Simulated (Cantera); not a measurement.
A perfectly stirred reactor is fed with 0.337 % C2H4, 0.456 % O2, 99.2 % N2, equivalence ratio 2.2, at 1.30 bar; it is held at 1100 K, and followed from long to short residence time.

Computed with Cantera and GRI-Mech 3.0 (53 species, 325 reactions). GRI-Mech 3.0 was tuned for natural gas; its chemistry of ethylene as a main component is partial and can be far from experiment.

One state of this run: x C2H4 = 0.00294; x O2 = 0.00413; x O = 4.37e-7; x NO2 = 6.28e-12; x H2O = 0.000258; x CH2 = 4.04e-8. x: mole fraction; the columns are a selection and need not sum to one.

Task: Which value of τ (s) does it belong to?
A) 0.0012
B) 0.0042
C) 8.0
D) 0.052

Result: A, 0.0012
